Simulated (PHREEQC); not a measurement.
Part of a PHREEQC output (ion-association model, wateq4f.dat) (species under 1e-09 mol/kgw left out):

```
Initial solution 1.

-----------------------------Solution composition------------------------------

	Elements           Molality       Moles

	C(4)              1.304e-05   1.304e-05  Equilibrium with CO2(g)
	Li                5.200e-04   5.200e-04
	S(6)              2.600e-04   2.600e-04

----------------------------Description of solution----------------------------

                                       pH  =   5.664      Charge balance
                                       pe  =   4.000
                        Activity of water  =   1.000
                 Ionic strength (mol/kgw)  =   7.811e-04
                       Mass of water (kg)  =   1.000e+00
                 Total alkalinity (eq/kg)  =  -2.520e-18
                       Total CO2 (mol/kg)  =   1.304e-05
                       Temperature (°C)  =  25.00
                  Electrical balance (eq)  =   4.337e-18
 Percent error, 100*(Cat-|An|)/(Cat+|An|)  =   0.00
                               Iterations  =   9
                                  Total H  = 1.110124e+02
                                  Total O  = 5.550729e+01

----------------------------Distribution of species----------------------------

                                               Log       Log       Log    mole V
   Species          Molality    Activity  Molality  Activity     Gamma  cm³/mol

   H+              2.234e-06   2.168e-06    -5.651    -5.664    -0.013      0.00
   OH-             4.768e-09   4.618e-09    -8.322    -8.336    -0.014     (0)
   H2O             5.551e+01   1.000e+00     1.744    -0.000     0.000     18.07
C(4)          1.304e-05
   CO2             1.076e-05   1.077e-05    -4.968    -4.968     0.000     (0)
   HCO3-           2.279e-06   2.209e-06    -5.642    -5.656    -0.014     (0)
Li            5.200e-04
   Li+             5.195e-04   5.036e-04    -3.284    -3.298    -0.014     (0)
   LiSO4-          5.190e-07   5.030e-07    -6.285    -6.298    -0.014     (0)
S(6)          2.600e-04
   SO4-2           2.594e-04   2.288e-04    -3.586    -3.641    -0.055     (0)
   LiSO4-          5.190e-07   5.030e-07    -6.285    -6.298    -0.014     (0)
   HSO4-           4.976e-08   4.822e-08    -7.303    -7.317    -0.014     (0)

------------------------------Saturation indices-------------------------------

  Phase               SI** log IAP   log K(298 K,   1 atm)

  CO2(g)           -3.50     -4.97   -1.47  CO2
  H2(g)           -19.33    -22.48   -3.15  H2
  H2O(g)           -1.51     -0.00    1.51  H2O
  O2(g)           -44.53    -47.42   -2.89  O2

**For a gas, SI = log10(fugacity). Fugacity = pressure * phi / 1 atm.
  For ideal gases, phi = 1.
```

Task: What share of the C does its main species hold, and what mean charge does dissolved C carry?

Result: CO2 holds 83 % of the C; over all its species the charge per C is -0.17.

Precipitation was switched off in this run. Complexes and solids missing from the database can't appear. Rows of some solids may be left out of the saturation table. The pe isn't typed and stays at its default of 4, so the indices of metals, sulfur and redox gases mean little.
